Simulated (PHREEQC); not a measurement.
## Hard or scaling water: speciation

Dissolve 0.0027 mol/kgw MgCl2, 8.1e-05 mol/kgw Na2SO4 and 2.1e-07 mol/kgw H4SiO4 at 15 °C. It is in equilibrium with CO2 at log p = -3.5 (atm). Otherwise closed; pH follows from the charge balance.

Computed with PHREEQC (ion-association model, phreeqc.dat).

Q: Give the saturation index SI = log(IAP/K) of Chalcedony (SiO2), Quartz (SiO2), SiO2(a) (SiO2), before anything precipitates. Which could form?

A: Chalcedony -3.01; Quartz -2.54; SiO2(a) -3.88. All of them are undersaturated. (pH 5.62.)

A positive SI says that a solid can form, not how fast.
